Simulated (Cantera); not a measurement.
Input: 1 mol Si3N4, a varied amount of H2O, 9.5 mol N2, held at 24.8 Torr.

These are equilibrium values from Cantera (NASA tables, ideal gas, pure condensed phases), not measurements of a reactor. Candidate condensed phases: H2O, Si, SiO2, Si2N2O, Si3N4; 35 gas species. Mutual solubility and eutectic melting of coexisting phases are not modelled. The tables hold silica as quartz up to 1696 K and as liquid above; real silica turns to tridymite and cristobalite and melts near 1996 K. Rates play no part.

Question: What condenses at these points (T in °C, n(H2O) in mol): (1677, 12); (852, 9.1); (1677, 1.9); (852, 20); (1077, 5.4); (1602, 1.9); (1452, 1.9)?

Answer: 
```csv
T (°C),n(H2O) in mol,condensed phases,Si condensed (%)
1677,12,SiO2,99.2
852,9.1,SiO2,100.0
1677,1.9,Si,36.2
852,20,SiO2,100.0
1077,5.4,SiO2 + Si2N2O,100.0
1602,1.9,Si2N2O,73.2
1452,1.9,SiO2 + Si2N2O,82.3
```
